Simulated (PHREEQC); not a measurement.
PHREEQC input (ion-association model, wateq4f.dat):

```
SOLUTION 1
  temp 25
  units mmol/kgw
  pH 7 charge
  Cl 34
  Ca 17
  N(5) 26.51
  K 26
  Al 0.17
  Na 37
END
```

Output:

```
Initial solution 1.

-----------------------------Solution composition------------------------------

	Elements           Molality       Moles

	Al                1.700e-04   1.700e-04
	Ca                1.700e-02   1.700e-02
	Cl                3.400e-02   3.400e-02
	K                 2.600e-02   2.600e-02
	N(5)              2.651e-02   2.651e-02
	Na                3.700e-02   3.700e-02

----------------------------Description of solution----------------------------

                                       pH  =  12.404      Charge balance
                                       pe  =   4.000
                        Activity of water  =   0.997
                 Ionic strength (mol/kgw)  =   1.083e-01
                       Mass of water (kg)  =   1.000e+00
                 Total alkalinity (eq/kg)  =   3.700e-02
                       Temperature (°C)  =  25.00
                  Electrical balance (eq)  =  -1.177e-12
 Percent error, 100*(Cat-|An|)/(Cat+|An|)  =  -0.00
                               Iterations  =  12
                                  Total H  = 1.110494e+02
                                  Total O  = 5.562275e+01

----------------------------Distribution of species----------------------------

                                               Log       Log       Log    mole V
   Species          Molality    Activity  Molality  Activity     Gamma  cm³/mol

   OH-             3.346e-02   2.528e-02    -1.475    -1.597    -0.122     (0)
   H+              4.803e-13   3.949e-13   -12.318   -12.404    -0.085      0.00
   H2O             5.551e+01   9.970e-01     1.744    -0.001     0.000     18.07
Al            1.700e-04
   Al(OH)4-        1.700e-04   1.311e-04    -3.770    -3.882    -0.113     (0)
   Al(OH)3         2.686e-11   2.754e-11   -10.571   -10.560     0.011     (0)
   Al(OH)2+        9.449e-17   7.403e-17   -16.025   -16.131    -0.106     (0)
   AlOH+2          9.927e-24   3.741e-24   -23.003   -23.427    -0.424     (0)
   Al+3            8.694e-31   1.491e-31   -30.061   -30.826    -0.766     (0)
Ca            1.700e-02
   Ca+2            1.414e-02   5.401e-03    -1.850    -2.268    -0.418     (0)
   CaOH+           2.861e-03   2.263e-03    -2.543    -2.645    -0.102     (0)
Cl            3.400e-02
   Cl-             3.400e-02   2.578e-02    -1.469    -1.589    -0.120     (0)
H(0)          2.153e-36
   H2              1.077e-36   1.104e-36   -35.968   -35.957     0.011     (0)
K             2.600e-02
   K+              2.600e-02   1.972e-02    -1.585    -1.705    -0.120     (0)
N(5)          2.651e-02
   NO3-            2.651e-02   1.980e-02    -1.577    -1.703    -0.127     (0)
Na            3.700e-02
   Na+             3.700e-02   2.878e-02    -1.432    -1.541    -0.109     (0)
O(0)          6.636e-21
   O2              3.318e-21   3.402e-21   -20.479   -20.468     0.011     (0)

------------------------------Saturation indices-------------------------------

  Phase               SI** log IAP   log K(298 K,   1 atm)

  Al(OH)3(a)       -4.42      6.38   10.80  Al(OH)3
  Boehmite         -2.20      6.38    8.58  AlOOH
  Diaspore         -0.50      6.38    6.88  AlOOH
  Gibbsite         -1.73      6.38    8.11  Al(OH)3
  H2(g)           -32.81    -35.96   -3.15  H2
  H2O(g)           -1.51     -0.00    1.51  H2O
  Halite           -4.71     -3.13    1.58  NaCl
  O2(g)           -17.58    -20.47   -2.89  O2
  Portlandite      -0.26     22.54   22.80  Ca(OH)2

**For a gas, SI = log10(fugacity). Fugacity = pressure * phi / 1 atm.
  For ideal gases, phi = 1.
```

No solid was allowed to form. Complexes and solids missing from the database can't appear. Rows of some solids may be left out of the saturation table. The pe isn't typed and stays at its default of 4, so the indices of metals, sulfur and redox gases mean little.
